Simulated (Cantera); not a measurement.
Cantera run:

```python
import numpy as np
import cantera as ct

gas_names = [...]  # 109 gases of nasa_gas.yaml made of C, Cl, H, Si
cond_names = """
    C(gr) C6H6(L) C7H8(L) C8H18(L),n-octa Si(cr) Si(L) SiC(b)
""".split()


# ... load() reads the species with a 1 bar reference pressure and builds the phases ...
atoms = {
    '(CH3)2SiCl2': {'C': 2, 'H': 6, 'Si': 1, 'CL': 2},
    'C2H4': {'C': 2, 'H': 4},
    'H2': {'H': 2},
    'HCl': {'H': 1, 'CL': 1},
}
top_T = {'C(gr)': 4500, 'SiC(b)': 3050}  # K; cautious upper limits of use, not melting points


# ... equilibrate(T, P, feed) seeds the gas with the atoms and calls Mixture.equilibrate('TP', solver="vcs", rtol=1e-11, max_steps=5000) ...
results = []
feed = {'(CH3)2SiCl2': 1, 'C2H4': 0.49, 'H2': 120, 'HCl': 1.3}  # mol
for P in [100, 200, 400, 790, 1600, 3200, 6300, 13000, 25000, 50000, 100000]:
    for T in [1973, 1998, 2023, 2048, 2073, 2098, 2123, 2148, 2173, 2198, 2223, 2248, 2273]:
        mix = equilibrate(T, P, feed)
        results.append((T, P, feed, dict(zip(mix.species_names, mix.species_moles))))

for T, P, feed, n in results:
    print(f"{T:7g} {P:10.4g}  " + (" + ".join(c for c in cond_names if n.get(c, 0) > 1e-12) or "gas only"))
```

Output:

```
   1973        100  C(gr) + SiC(b)
   1998        100  C(gr) + SiC(b)
   2023        100  C(gr) + SiC(b)
   2048        100  C(gr) + SiC(b)
   2073        100  C(gr)
   2098        100  C(gr)
   2123        100  C(gr)
   2148        100  C(gr)
   2173        100  C(gr)
   2198        100  C(gr)
   2223        100  C(gr)
   2248        100  C(gr)
   2273        100  C(gr)
   1973        200  C(gr) + SiC(b)
   1998        200  C(gr) + SiC(b)
   2023        200  C(gr) + SiC(b)
   2048        200  C(gr) + SiC(b)
   2073        200  C(gr) + SiC(b)
   2098        200  C(gr) + SiC(b)
   2123        200  C(gr)
   2148        200  C(gr)
   2173        200  C(gr)
   2198        200  C(gr)
   2223        200  C(gr)
   2248        200  C(gr)
   2273        200  C(gr)
   1973        400  C(gr) + SiC(b)
   1998        400  C(gr) + SiC(b)
   2023        400  C(gr) + SiC(b)
   2048        400  C(gr) + SiC(b)
   2073        400  C(gr) + SiC(b)
   2098        400  C(gr) + SiC(b)
   2123        400  C(gr) + SiC(b)
   2148        400  C(gr) + SiC(b)
   2173        400  C(gr)
   2198        400  C(gr)
   2223        400  C(gr)
   2248        400  C(gr)
   2273        400  C(gr)
   1973        790  C(gr) + SiC(b)
   1998        790  C(gr) + SiC(b)
   2023        790  C(gr) + SiC(b)
   2048        790  C(gr) + SiC(b)
   2073        790  C(gr) + SiC(b)
   2098        790  C(gr) + SiC(b)
   2123        790  C(gr) + SiC(b)
   2148        790  C(gr) + SiC(b)
   2173        790  C(gr) + SiC(b)
   2198        790  C(gr) + SiC(b)
   2223        790  C(gr)
   2248        790  C(gr)
   2273        790  C(gr)
   1973       1600  C(gr) + SiC(b)
   1998       1600  C(gr) + SiC(b)
   2023       1600  C(gr) + SiC(b)
   2048       1600  C(gr) + SiC(b)
   2073       1600  C(gr) + SiC(b)
   2098       1600  C(gr) + SiC(b)
   2123       1600  C(gr) + SiC(b)
   2148       1600  C(gr) + SiC(b)
   2173       1600  C(gr) + SiC(b)
   2198       1600  C(gr) + SiC(b)
   2223       1600  C(gr) + SiC(b)
   2248       1600  C(gr) + SiC(b)
   2273       1600  C(gr)
   1973       3200  C(gr) + SiC(b)
   1998       3200  C(gr) + SiC(b)
   2023       3200  C(gr) + SiC(b)
   2048       3200  C(gr) + SiC(b)
   2073       3200  C(gr) + SiC(b)
   2098       3200  C(gr) + SiC(b)
   2123       3200  C(gr) + SiC(b)
   2148       3200  C(gr) + SiC(b)
   2173       3200  C(gr) + SiC(b)
   2198       3200  C(gr) + SiC(b)
   2223       3200  C(gr) + SiC(b)
   2248       3200  C(gr) + SiC(b)
   2273       3200  C(gr) + SiC(b)
   1973       6300  C(gr) + SiC(b)
   1998       6300  C(gr) + SiC(b)
   2023       6300  C(gr) + SiC(b)
   2048       6300  C(gr) + SiC(b)
   2073       6300  C(gr) + SiC(b)
   2098       6300  C(gr) + SiC(b)
   2123       6300  C(gr) + SiC(b)
   2148       6300  C(gr) + SiC(b)
   2173       6300  C(gr) + SiC(b)
   2198       6300  C(gr) + SiC(b)
   2223       6300  C(gr) + SiC(b)
   2248       6300  C(gr) + SiC(b)
   2273       6300  C(gr) + SiC(b)
   1973    1.3e+04  C(gr) + SiC(b)
   1998    1.3e+04  C(gr) + SiC(b)
   2023    1.3e+04  C(gr) + SiC(b)
   2048    1.3e+04  C(gr) + SiC(b)
   2073    1.3e+04  C(gr) + SiC(b)
   2098    1.3e+04  C(gr) + SiC(b)
   2123    1.3e+04  C(gr) + SiC(b)
   2148    1.3e+04  C(gr) + SiC(b)
   2173    1.3e+04  C(gr) + SiC(b)
   2198    1.3e+04  C(gr) + SiC(b)
   2223    1.3e+04  C(gr) + SiC(b)
   2248    1.3e+04  C(gr) + SiC(b)
   2273    1.3e+04  C(gr) + SiC(b)
   1973    2.5e+04  C(gr) + SiC(b)
   1998    2.5e+04  C(gr) + SiC(b)
   2023    2.5e+04  C(gr) + SiC(b)
   2048    2.5e+04  C(gr) + SiC(b)
   2073    2.5e+04  C(gr) + SiC(b)
   2098    2.5e+04  C(gr) + SiC(b)
   2123    2.5e+04  C(gr) + SiC(b)
   2148    2.5e+04  C(gr) + SiC(b)
   2173    2.5e+04  C(gr) + SiC(b)
   2198    2.5e+04  C(gr) + SiC(b)
   2223    2.5e+04  C(gr) + SiC(b)
   2248    2.5e+04  C(gr) + SiC(b)
   2273    2.5e+04  C(gr) + SiC(b)
   1973      5e+04  C(gr) + SiC(b)
   1998      5e+04  C(gr) + SiC(b)
   2023      5e+04  C(gr) + SiC(b)
   2048      5e+04  C(gr) + SiC(b)
   2073      5e+04  C(gr) + SiC(b)
   2098      5e+04  C(gr) + SiC(b)
   2123      5e+04  C(gr) + SiC(b)
   2148      5e+04  C(gr) + SiC(b)
   2173      5e+04  C(gr) + SiC(b)
   2198      5e+04  C(gr) + SiC(b)
   2223      5e+04  C(gr) + SiC(b)
   2248      5e+04  C(gr) + SiC(b)
   2273      5e+04  C(gr) + SiC(b)
   1973      1e+05  C(gr) + SiC(b)
   1998      1e+05  C(gr) + SiC(b)
   2023      1e+05  C(gr) + SiC(b)
   2048      1e+05  C(gr) + SiC(b)
   2073      1e+05  C(gr) + SiC(b)
   2098      1e+05  C(gr) + SiC(b)
   2123      1e+05  C(gr) + SiC(b)
   2148      1e+05  C(gr) + SiC(b)
   2173      1e+05  C(gr) + SiC(b)
   2198      1e+05  C(gr) + SiC(b)
   2223      1e+05  C(gr) + SiC(b)
   2248      1e+05  C(gr) + SiC(b)
   2273      1e+05  C(gr) + SiC(b)
```

Method: chemical equilibrium by Gibbs-energy minimisation in Cantera with the NASA 1993 tables (ideal gas, pure condensed phases). The feed counts by its element totals alone. The tables' values for SiCl3 are old estimates.
